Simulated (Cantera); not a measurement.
Adiabatic ignition

An adiabatic, constant-pressure homogeneous reactor starts with C2H4 : O2 : N2 = 1 : 2.31 : 7.38 (molar parts), equivalence ratio 1.3, at 1225 K and 2900000 Pa.

Cantera simulation using GRI-Mech 3.0 (53 species, 325 reactions); the numbers are that mechanism's predictions, not measurements. GRI-Mech 3.0 was tuned for natural gas; its chemistry of ethylene as a main component is partial and can be far from experiment. The pressure lies above the range GRI-Mech 3.0 was tuned for (to about 10 atm). Above 3000 K some thermodynamic fits are extrapolated.

```json
[
 {"t (s)": "2.00e-6", "T (K)": "1225", "x C2H4": "0.0935", "x O2": "0.216", "x O": "<1e-12", "x C2H2": "9.05e-9", "x NO": "<1e-12", "x H2O": "6.10e-12", "x CO2": "<1e-12"},
 {"t (s)": "5.40e-6", "T (K)": "1225", "x C2H4": "0.0935", "x O2": "0.216", "x O": "<1e-12", "x C2H2": "2.44e-8", "x NO": "<1e-12", "x H2O": "2.24e-11", "x CO2": "<1e-12"},
 {"t (s)": "1.46e-5", "T (K)": "1225", "x C2H4": "0.0935", "x O2": "0.216", "x O": "<1e-12", "x C2H2": "6.60e-8", "x NO": "<1e-12", "x H2O": "9.13e-11", "x CO2": "<1e-12"},
 {"t (s)": "3.94e-5", "T (K)": "1225", "x C2H4": "0.0935", "x O2": "0.216", "x O": "<1e-12", "x C2H2": "1.78e-7", "x NO": "<1e-12", "x H2O": "4.07e-10", "x CO2": "<1e-12"},
 {"t (s)": "0.000106", "T (K)": "1225", "x C2H4": "0.0935", "x O2": "0.216", "x O": "<1e-12", "x C2H2": "4.81e-7", "x NO": "<1e-12", "x H2O": "2.21e-9", "x CO2": "<1e-12"},
 {"t (s)": "0.000287", "T (K)": "1225", "x C2H4": "0.0935", "x O2": "0.216", "x O": "3.73e-12", "x C2H2": "1.30e-6", "x NO": "<1e-12", "x H2O": "3.45e-8", "x CO2": "1.08e-11"},
 {"t (s)": "0.000775", "T (K)": "3072", "x C2H4": "<1e-12", "x O2": "0.00265", "x O": "0.00138", "x C2H2": "<1e-12", "x NO": "0.00526", "x H2O": "0.137", "x CO2": "0.0677"},
 {"t (s)": "0.00209", "T (K)": "3072", "x C2H4": "<1e-12", "x O2": "0.00265", "x O": "0.00138", "x C2H2": "<1e-12", "x NO": "0.00526", "x H2O": "0.137", "x CO2": "0.0677"},
 {"t (s)": "0.00565", "T (K)": "3072", "x C2H4": "<1e-12", "x O2": "0.00265", "x O": "0.00138", "x C2H2": "<1e-12", "x NO": "0.00526", "x H2O": "0.137", "x CO2": "0.0677"},
 {"t (s)": "0.0152", "T (K)": "3072", "x C2H4": "<1e-12", "x O2": "0.00265", "x O": "0.00138", "x C2H2": "<1e-12", "x NO": "0.00526", "x H2O": "0.137", "x CO2": "0.0677"},
 {"t (s)": "0.0412", "T (K)": "3072", "x C2H4": "<1e-12", "x O2": "0.00265", "x O": "0.00138", "x C2H2": "<1e-12", "x NO": "0.00526", "x H2O": "0.137", "x CO2": "0.0677"},
 {"t (s)": "0.111", "T (K)": "3072", "x C2H4": "<1e-12", "x O2": "0.00265", "x O": "0.00138", "x C2H2": "<1e-12", "x NO": "0.00526", "x H2O": "0.137", "x CO2": "0.0677"},
 {"t (s)": "0.300", "T (K)": "3072", "x C2H4": "<1e-12", "x O2": "0.00265", "x O": "0.00138", "x C2H2": "<1e-12", "x NO": "0.00526", "x H2O": "0.137", "x CO2": "0.0677"}
]
```
x: mole fraction; the columns are a selection and need not sum to one.

```
Quantity                                                            Result
---------------------------------  ---------------------------------------
time of steepest temperature rise                                 0.524 ms
temperature at 0.300 s                                              3072 K
equilibrium temperature                                             3072 K
x(C2H4) at 0.300 s                   <1e-12 (gas-phase equilibrium <1e-12)
x(O2) at 0.300 s                   0.00265 (gas-phase equilibrium 0.00265)
x(O) at 0.300 s                    0.00138 (gas-phase equilibrium 0.00138)
```
